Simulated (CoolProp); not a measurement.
A single-stage vapour-compression cycle with the fluid: evaporating at 278.15 K (dew point), condensing at 328.15 K (bubble point), superheat 0 K, subcooling 8 K, compressor efficiency 0.85, no pressure losses. The same conditions are run with several fluids, on thermodynamics alone (safety and materials aside).

Model: reference Helmholtz-energy equation of state of each fluid (R123: Younglove 1994; n-pentane: Thol 2019; R404A: Lemmon 2003; trans-2-butene: Lemmon 2005; R1336mzz(Z): McLinden 2020; 1-butene: Lemmon 2005), in CoolProp. Blends and air are pseudo-pure fits.

| fluid | cooling COP | pressure ratio | discharge temperature (K) | refrigerating effect (kJ/kg) | volumetric capacity (kJ/m³) |
|---|---|---|---|---|---|
| R123 | 4.13 | 6.05 | 332.2 | [?] | 377 |
| n-pentane | 4.08 | 6.07 | 328.1 | 284 | 276 |
| R404A | 3.30 | 3.68 | 338.1 | 96.9 | [?] |
| trans-2-butene | 4.08 | [?] | 333.6 | 303 | [?] |
| R1336mzz(Z) | 3.98 | 6.69 | 328.2 | 126 | [?] |
| 1-butene | 4.04 | 4.37 | 333.5 | 284 | [?] |

Task: What belongs in the gaps?

Result: 
- R123, refrigerating effect (kJ/kg): 137
- R404A, volumetric capacity (kJ/m³): 3460
- trans-2-butene, pressure ratio: 4.64
- trans-2-butene, volumetric capacity (kJ/m³): 912
- R1336mzz(Z), volumetric capacity (kJ/m³): 287
- 1-butene, volumetric capacity (kJ/m³): 1120

The compression ends wet for: n-pentane; R1336mzz(Z).
